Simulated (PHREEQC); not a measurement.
PHREEQC input (ion-association model, phreeqc.dat):

```
SOLUTION 1
  temp 20
  units mol/kgw
  pH 7 charge
  N(5) 0.044
  Cu(2) 0.022
  Cl 0.2844
  Fe(3) 0.0048
END
```

Output (species under 1e-12 mol/kgw left out):

```
Initial solution 1.

-----------------------------Solution composition------------------------------

	Elements           Molality       Moles

	Cl                2.844e-01   2.844e-01
	Cu(2)             2.200e-02   2.200e-02
	Fe(3)             4.800e-03   4.800e-03
	N(5)              4.400e-02   4.400e-02

----------------------------Description of solution----------------------------

                                       pH  =   0.677      Charge balance
                                       pe  =   4.000
    Specific Conductance (µS/cm,  20°C)  = 79733
                        Density (g/cm³)  =   1.00697
                               Volume (L)  =   1.00772
                        Activity of water  =   0.990
                 Ionic strength (mol/kgw)  =   3.458e-01
                       Mass of water (kg)  =   1.000e+00
                 Total alkalinity (eq/kg)  =  -2.796e-01
                       Temperature (°C)  =  20.00
                  Electrical balance (eq)  =  -3.389e-17
 Percent error, 100*(Cat-|An|)/(Cat+|An|)  =  -0.00
                               Iterations  =  15
                                  Total H  = 1.112825e+02
                                  Total O  = 5.563823e+01

----------------------------Distribution of species----------------------------

                                               Log       Log       Log    mole V
   Species          Molality    Activity  Molality  Activity     Gamma  cm³/mol

   H+              2.700e-01   2.102e-01    -0.569    -0.677    -0.109      0.00
   H2O             5.551e+01   9.895e-01     1.744    -0.005     0.000     18.05
Cl            2.844e-01
   Cl-             2.766e-01   1.874e-01    -0.558    -0.727    -0.169     18.40
   CuCl+           3.049e-03   2.071e-03    -2.516    -2.684    -0.168      2.73
   FeCl+2          2.602e-03   6.449e-04    -2.585    -3.190    -0.606     (0)
   FeCl2+          8.988e-04   6.341e-04    -3.046    -3.198    -0.151     (0)
   CuCl2           1.822e-04   1.973e-04    -3.740    -3.705     0.035     24.79
   FeCl3           1.097e-05   1.188e-05    -4.960    -4.925     0.035     (0)
   CuCl3-          1.764e-07   1.198e-07    -6.753    -6.921    -0.168     (0)
   CuCl4-2         4.036e-10   1.000e-10    -9.394   -10.000    -0.606     (0)
Cu(2)         2.200e-02
   Cu+2            1.877e-02   5.269e-03    -1.727    -2.278    -0.552    -25.58
   CuCl+           3.049e-03   2.071e-03    -2.516    -2.684    -0.168      2.73
   CuCl2           1.822e-04   1.973e-04    -3.740    -3.705     0.035     24.79
   CuCl3-          1.764e-07   1.198e-07    -6.753    -6.921    -0.168     (0)
   CuCl4-2         4.036e-10   1.000e-10    -9.394   -10.000    -0.606     (0)
   CuOH+           3.651e-10   2.480e-10    -9.438    -9.605    -0.168     (0)
Fe(3)         4.800e-03
   FeCl+2          2.602e-03   6.449e-04    -2.585    -3.190    -0.606     (0)
   Fe+3            1.276e-03   1.339e-04    -2.894    -3.873    -0.979     (0)
   FeCl2+          8.988e-04   6.341e-04    -3.046    -3.198    -0.151     (0)
   FeOH+2          1.218e-05   3.017e-06    -4.915    -5.520    -0.606     (0)
   FeCl3           1.097e-05   1.188e-05    -4.960    -4.925     0.035     (0)
   Fe2(OH)2+4      4.340e-08   3.024e-10    -7.362    -9.519    -2.157     (0)
   Fe(OH)2+        5.425e-09   3.879e-09    -8.266    -8.411    -0.146     (0)
N(5)          4.400e-02
   NO3-            4.400e-02   2.851e-02    -1.357    -1.545    -0.188     29.53

------------------------------Saturation indices-------------------------------

  Phase               SI** log IAP   log K(293 K,   1 atm)

  Fe(OH)3(a)       -6.75     -1.85    4.89  Fe(OH)3
  Goethite         -1.03     -1.85   -0.82  FeOOH
  H2(g)            -9.39    -12.48   -3.09  H2
  H2O(g)           -1.64     -0.00    1.63  H2O
  Hematite         -0.07     -3.70   -3.62  Fe2O3
  O2(g)           -66.21    -69.06   -2.85  O2

**For a gas, SI = log10(fugacity). Fugacity = pressure * phi / 1 atm.
  For ideal gases, phi = 1.
```

This is a speciation only: nothing precipitates in the calculation. Rows of some solids may be left out of the saturation table. The pe isn't typed and stays at its default of 4, so the indices of metals, sulfur and redox gases mean little. The printed conductance leaves out ions that have no diffusion coefficient in the database.
